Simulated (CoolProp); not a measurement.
The fluid at 373.18 K and 0.0285 MPa expands adiabatically to 0.00254 MPa with isentropic efficiency 0.9. The same conditions are run with several fluids, on thermodynamics alone (safety and materials aside).

Computed with CoolProp (reference Helmholtz-energy equation of state of each fluid (n-hexane: Thol 2019; chlorine: Thol 2021; R134a: Tillner-Roth 1994; R507A: Lemmon 2003; CHF3 (R23): Penoncello 2003)). Blends and air are pseudo-pure fits.

```json
[
 {"fluid": "n-hexane", "work (kJ/kg)": "73.4", "final temperature (K)": "334.2", "final density (kg/m³)": "0.0789"},
 {"fluid": "chlorine", "work (kJ/kg)": "71.8", "final temperature (K)": "222.3", "final density (kg/m³)": "0.0975"},
 {"fluid": "R134a", "work (kJ/kg)": "59.5", "final temperature (K)": "307.3", "final density (kg/m³)": "0.101"},
 {"fluid": "R507A", "work (kJ/kg)": "61.4", "final temperature (K)": "307.1", "final density (kg/m³)": "0.0984"},
 {"fluid": "CHF3 (R23)", "work (kJ/kg)": "80.6", "final temperature (K)": "267.1", "final density (kg/m³)": "0.0801"}
]
```
